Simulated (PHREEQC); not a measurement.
Solution (20 °C): 0.56 mol MgSO4, 0.047 mol SrCl2 and 0.00014 mol H4SiO4 per kg of water. Closed to the air; pH follows from the charge balance.

Equilibrium calculation in PHREEQC: Pitzer model, pitzer.dat.

Question: The ionic strength comes out as 2.38 mol/kgw. What activity coefficients do Sr+2, Mg+2, SO4-2, Cl- get?

Answer: Sr+2 0.12, Mg+2 0.15, SO4-2 0.037, Cl- 0.57. Single-ion values are on the MacInnes scale.

Precipitation was switched off in this run. Examples of supersaturated solids here: Celestite. Others may be too. In brines, pH and single-ion activities rest on the MacInnes convention.
